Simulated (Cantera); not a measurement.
Input: 1 mol CHF₃, 0.51 mol F₂, equilibrated at 24.0 mbar.

These are equilibrium values from Cantera (NASA tables, ideal gas, pure condensed phases), not measurements of a reactor. Candidate condensed phases: C, C₆H₆, C₇H₈, C₈H₁₈; 95 gas species. Kinetics and transport are ignored. All values below are at 2875 K.

Base state: F 0.580, HF 0.270, CF₂ 0.0929, CF 0.0512, C₃ 0.00323, H 0.00106, C 0.000610, CF₃ 0.000365 (mole fractions); condensed: C(graphite).

Question: What changes in the equilibrium state with this change: CHF₃ replaced by CCl₄?

Answer: 
```
species            before     after
----------------  -------  --------
Cl                      0     0.800
F                   0.580     0.172
CF                 0.0512    0.0152
HF                  0.270         0
CF₂                0.0929   0.00819
H                 0.00106         0
Cl₂                     0  0.000262
ClF                     0   8.90e-5
CCl                     0   2.96e-5
CF₄               7.86e-5   6.11e-7
C(graphite), mol    0.425     0.827
```
The tables' values for CCl are old estimates; treat these amounts as uncertain.
